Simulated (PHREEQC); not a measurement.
PHREEQC input (ion-association model, phreeqc.dat):

```
SOLUTION 1
  temp 25
  units mmol/kgw
  pH 7 charge
END
USE solution 1
INCREMENTAL_REACTIONS true
KINETICS 1
  Quartz
    -formula SiO2
    -m0 0.34
    -parms 1.6 1
  -steps 600000 351000 559000 880000 1.4e+06 2.21e+06 3.51e+06 5.59e+06 8.8e+06 1.4e+07 2.21e+07 3.51e+07 5.59e+07 8.8e+07 1.4e+08 2.21e+08
  -cvode true
EQUILIBRIUM_PHASES 1
  O2(g) -0.68 10
SELECTED_OUTPUT 1
  -reset false
  -pH true
  -pe true
  -ionic_strength true
  -water true
  -kinetic_reactants Quartz
  -totals Si
  -molalities H+ H4SiO4 OH- O2 H3SiO4- H2SiO4-2
  -saturation_indices Quartz
PRINT
  -reset false
END
```

Selected output (columns that matter, 16 of 16 rows; time (s) added in front):

```
time (s)	pH	mu	Si	m_H+	m_H4SiO4	m_OH-	si_Quartz	k_Quartz	dk_Quartz
600000	6.9974	1.0065e-07	6.6321e-09	1.0065e-07	6.6224e-09	1.0064e-07	-4.1986	0.34	-6.6321e-09
951000	6.9973	1.0065e-07	1.0512e-08	1.0065e-07	1.0496e-08	1.0064e-07	-3.9985	0.34	-3.8797e-09
1.51e+06	6.9973	1.0066e-07	1.669e-08	1.0066e-07	1.6666e-08	1.0063e-07	-3.7978	0.34	-6.1783e-09
2.39e+06	6.9973	1.0066e-07	2.6415e-08	1.0066e-07	2.6377e-08	1.0062e-07	-3.5984	0.34	-9.7252e-09
3.79e+06	6.9972	1.0067e-07	4.1885e-08	1.0067e-07	4.1823e-08	1.0061e-07	-3.3982	0.34	-1.5469e-08
6e+06	6.9972	1.0069e-07	6.6298e-08	1.0069e-07	6.6201e-08	1.0059e-07	-3.1987	0.34	-2.4413e-08
9.51e+06	6.997	1.0072e-07	1.0506e-07	1.0072e-07	1.049e-07	1.0057e-07	-2.9988	0.34	-3.8759e-08
1.51e+07	6.9969	1.0077e-07	1.6674e-07	1.0077e-07	1.665e-07	1.0052e-07	-2.7982	0.34	-6.1687e-08
2.39e+07	6.9966	1.0084e-07	2.6376e-07	1.0084e-07	2.6337e-07	1.0045e-07	-2.599	0.34	-9.7012e-08
3.79e+07	6.9961	1.0095e-07	4.1789e-07	1.0095e-07	4.1728e-07	1.0034e-07	-2.3992	0.34	-1.5413e-07
6e+07	6.9953	1.0113e-07	6.6071e-07	1.0113e-07	6.5975e-07	1.0016e-07	-2.2002	0.34	-2.4283e-07
9.51e+07	6.9941	1.0141e-07	1.0452e-06	1.0141e-07	1.0437e-06	9.9887e-08	-2.001	0.34	-3.845e-07
1.51e+08	6.9922	1.0185e-07	1.6547e-06	1.0185e-07	1.6523e-06	9.9454e-08	-1.8015	0.34	-6.0948e-07
2.39e+08	6.9893	1.0253e-07	2.6069e-06	1.0253e-07	2.6032e-06	9.8788e-08	-1.6041	0.34	-9.5225e-07
3.79e+08	6.9848	1.036e-07	4.1039e-06	1.036e-07	4.0981e-06	9.7768e-08	-1.407	0.34	-1.497e-06
6e+08	6.978	1.0524e-07	6.4226e-06	1.0524e-07	6.4136e-06	9.6248e-08	-1.2125	0.33999	-2.3187e-06
```
